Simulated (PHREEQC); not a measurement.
Predominance of Mn at 25 °C: total Mn 2e-05 mol/kgw, S(6) 0.0029, in an inert sodium salt; pH is set by adding NaOH or an inert acid, and the ionic strength runs from 0.11 to 0.64 mol/kgw over the map. No CO2 enters from the air. The second axis is log10 of total C(4) in mol/kgw; Mn is present as Mn(2), closed to oxygen. The run lets Rhodochrosite, Pyrochroite precipitate or redissolve, and no other solid.  Each point names the form that holds most of the Mn.

Model: ion-association model, wateq4f.dat, run in PHREEQC.

Question: At log total C(4) = -1, how does the predominant form change with pH (grid from 1 to 13, step 1)?

Answer: Mn+2 at pH 1 to 6; Rhodochrosite (solid) at pH 7 to 12; Pyrochroite (solid) at pH 13.

Question: At log total C(4) = -2.67, how does the predominant form change with pH (grid from 1 to 13, step 1)?

Answer: Mn+2 at pH 1 to 7; Rhodochrosite (solid) at pH 8 to 11; Pyrochroite (solid) at pH 12 to 13.

Phases and species missing from the database can't appear, and slow reactions may keep a real system off this map.
